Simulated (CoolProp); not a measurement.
A single-stage vapour-compression cycle with CHF3 (R23): evaporating at 242.15 K (dew point), condensing at 269.15 K (bubble point), superheat 2 K, subcooling 8 K, compressor efficiency 0.6, no pressure losses. Each further row changes one setting.

Model: reference Helmholtz-energy equation of state, Penoncello 2003, in CoolProp.

```
case                              cooling COP  pressure ratio  discharge temperature (K)  refrigerating effect (kJ/kg)  volumetric capacity (kJ/m³)
--------------------------------  -----------  --------------  -------------------------  ----------------------------  ---------------------------
as stated                                 [?]            2.30                      301.3                           162                         6600
evaporating temperature 247.15 K         5.95            1.94                      294.6                           163                         7880
condensing temperature 264.15 K           [?]             [?]                        [?]                           170                         6920
subcooling 13 K                          4.87            2.30                      301.3                           170                         6920
superheat 12 K                           4.55            2.30                      314.0                           171                         6480
compressor efficiency 0.5                3.87            2.30                        [?]                           162                         6600
```

Complete the blanks.


- as stated, cooling COP: 4.64
- condensing temperature 264.15 K, cooling COP: 5.91
- condensing temperature 264.15 K, pressure ratio: 1.99
- condensing temperature 264.15 K, discharge temperature (K): 291.1
- compressor efficiency 0.5, discharge temperature (K): 308.4
